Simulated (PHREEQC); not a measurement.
PHREEQC input (ion-association model, wateq4f.dat):

```
SOLUTION 1
  temp 25
  units mol/kgw
  pH 7 charge
  F 0.2
  K 0.1
  C(4) 0.008
  Cs 0.016
END
```

Output (species under 1e-12 mol/kgw left out):

```
Initial solution 1.

-----------------------------Solution composition------------------------------

	Elements           Molality       Moles

	C(4)              8.000e-03   8.000e-03
	Cs                1.600e-02   1.600e-02
	F                 2.000e-01   2.000e-01
	K                 1.000e-01   1.000e-01

----------------------------Description of solution----------------------------

                                       pH  =   3.324      Charge balance
                                       pe  =   4.000
                        Activity of water  =   0.995
                 Ionic strength (mol/kgw)  =   1.166e-01
                       Mass of water (kg)  =   1.000e+00
                 Total alkalinity (eq/kg)  =  -8.400e-02
                       Total CO2 (mol/kg)  =   8.000e-03
                       Temperature (°C)  =  25.00
                  Electrical balance (eq)  =  -5.093e-17
 Percent error, 100*(Cat-|An|)/(Cat+|An|)  =  -0.00
                               Iterations  =   8
                                  Total H  = 1.110965e+02
                                  Total O  = 5.552223e+01

----------------------------Distribution of species----------------------------

                                               Log       Log       Log    mole V
   Species          Molality    Activity  Molality  Activity     Gamma  cm³/mol

   H+              5.788e-04   4.741e-04    -3.237    -3.324    -0.087      0.00
   OH-             2.802e-11   2.101e-11   -10.553   -10.678    -0.125     (0)
   H2O             5.551e+01   9.949e-01     1.744    -0.002     0.000     18.07
C(4)          8.000e-03
   CO2             7.990e-03   8.208e-03    -2.097    -2.086     0.012     (0)
   HCO3-           9.834e-06   7.661e-06    -5.007    -5.116    -0.108     (0)
   CO3-2           2.058e-12   7.579e-13   -11.687   -12.120    -0.434     (0)
Cs            1.600e-02
   Cs+             1.600e-02   1.236e-02    -1.796    -1.908    -0.112     (0)
F             2.000e-01
   F-              9.723e-02   7.290e-02    -1.012    -1.137    -0.125     (0)
   HF              5.046e-02   5.183e-02    -1.297    -1.285     0.012     (0)
   HF2-            1.934e-02   1.450e-02    -1.714    -1.839    -0.125     (0)
   H2F2            6.816e-03   7.002e-03    -2.166    -2.155     0.012     (0)
K             1.000e-01
   K+              1.000e-01   7.528e-02    -1.000    -1.123    -0.123     (0)

------------------------------Saturation indices-------------------------------

  Phase               SI** log IAP   log K(298 K,   1 atm)

  CO2(g)           -0.62     -2.09   -1.47  CO2
  H2(g)           -14.65    -17.80   -3.15  H2
  H2O(g)           -1.51     -0.00    1.51  H2O
  O2(g)           -53.90    -56.79   -2.89  O2

**For a gas, SI = log10(fugacity). Fugacity = pressure * phi / 1 atm.
  For ideal gases, phi = 1.
```

Precipitation was switched off in this run. Complexes and solids missing from the database can't appear. wateq4f.dat counts part of the HF as a dimer, H2F2, which phreeqc.dat doesn't know; its constant is uncertain. Rows of some solids may be left out of the saturation table. The pe isn't typed and stays at its default of 4, so the indices of metals, sulfur and redox gases mean little.
